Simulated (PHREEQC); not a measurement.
PHREEQC input (ion-association model, wateq4f.dat):

```
SOLUTION_SPECIES
  PO4-3 + 3H+ = H3PO4  # constants of phreeqc.dat
    -log_k 21.721
    -delta_h -10.1 kJ
SOLUTION 1
  temp 65
  units mol/kgw
  pH 7 charge
  P 0.1
  K 0.1
  S(6) 0.17
  Na 0.34
END
```

Output:

```
Initial solution 1.

-----------------------------Solution composition------------------------------

	Elements           Molality       Moles

	K                 1.000e-01   1.000e-01
	Na                3.400e-01   3.400e-01
	P                 1.000e-01   1.000e-01
	S(6)              1.700e-01   1.700e-01

----------------------------Description of solution----------------------------

                                       pH  =   4.444      Charge balance
                                       pe  =   4.000
                        Activity of water  =   0.989
                 Ionic strength (mol/kgw)  =   4.921e-01
                       Mass of water (kg)  =   1.000e+00
                 Total alkalinity (eq/kg)  =  -4.447e-13
                       Temperature (°C)  =  65.00
                  Electrical balance (eq)  =   2.555e-12
 Percent error, 100*(Cat-|An|)/(Cat+|An|)  =   0.00
                               Iterations  =  10
                                  Total H  = 1.112124e+02
                                  Total O  = 5.658622e+01

----------------------------Distribution of species----------------------------

                                               Log       Log       Log    mole V
   Species          Molality    Activity  Molality  Activity     Gamma  cm³/mol

   H+              4.786e-05   3.596e-05    -4.320    -4.444    -0.124      0.00
   OH-             5.397e-09   3.310e-09    -8.268    -8.480    -0.212     (0)
   H2O             5.551e+01   9.889e-01     1.744    -0.005     0.000     18.37
H(0)          1.150e-20
   H2              5.752e-21   6.443e-21   -20.240   -20.191     0.049     (0)
K             1.000e-01
   K+              8.021e-02   5.003e-02    -1.096    -1.301    -0.205     (0)
   KSO4-           1.977e-02   1.335e-02    -1.704    -1.874    -0.171     (0)
   KHPO4-          2.026e-05   1.368e-05    -4.693    -4.864    -0.171     (0)
Na            3.400e-01
   Na+             3.005e-01   2.067e-01    -0.522    -0.685    -0.163     (0)
   NaSO4-          3.938e-02   2.659e-02    -1.405    -1.575    -0.171     (0)
   NaHPO4-         8.369e-05   5.652e-05    -4.077    -4.248    -0.171     (0)
O(0)          0.000e+00
   O2              0.000e+00   0.000e+00   -40.675   -40.626     0.049     (0)
P             1.000e-01
   H2PO4-          9.869e-02   6.665e-02    -1.006    -1.176    -0.171     (0)
   HPO4-2          7.217e-04   1.402e-04    -3.142    -3.853    -0.712     (0)
   H3PO4           4.797e-04   5.372e-04    -3.319    -3.270     0.049     (0)
   NaHPO4-         8.369e-05   5.652e-05    -4.077    -4.248    -0.171     (0)
   KHPO4-          2.026e-05   1.368e-05    -4.693    -4.864    -0.171     (0)
   PO4-3           1.419e-10   3.557e-12    -9.848   -11.449    -1.601     (0)
S(6)          1.700e-01
   SO4-2           1.105e-01   2.053e-02    -0.956    -1.688    -0.731     (0)
   NaSO4-          3.938e-02   2.659e-02    -1.405    -1.575    -0.171     (0)
   KSO4-           1.977e-02   1.335e-02    -1.704    -1.874    -0.171     (0)
   HSO4-           2.982e-04   1.934e-04    -3.526    -3.714    -0.188     (0)

------------------------------Saturation indices-------------------------------

  Phase               SI** log IAP   log K(338 K,   1 atm)

  H2(g)           -16.89    -20.19   -3.30  H2
  H2O(g)           -0.60     -0.00    0.60  H2O
  Mirabilite       -3.64     -3.11    0.53  Na2SO4:10H2O
  O2(g)           -37.55    -40.63   -3.08  O2
  Thenardite       -2.83     -3.06   -0.23  Na2SO4

**For a gas, SI = log10(fugacity). Fugacity = pressure * phi / 1 atm.
  For ideal gases, phi = 1.
```

No solid was allowed to form. H3PO4, which wateq4f.dat lacks, is added to it with the constant of phreeqc.dat. Constants without temperature data keep their 25 °C values here. Rows of some solids may be left out of the saturation table. The pe isn't typed and stays at its default of 4, so the indices of metals, sulfur and redox gases mean little. Solids whose constants lack an enthalpy keep their 25 °C log K in the table.
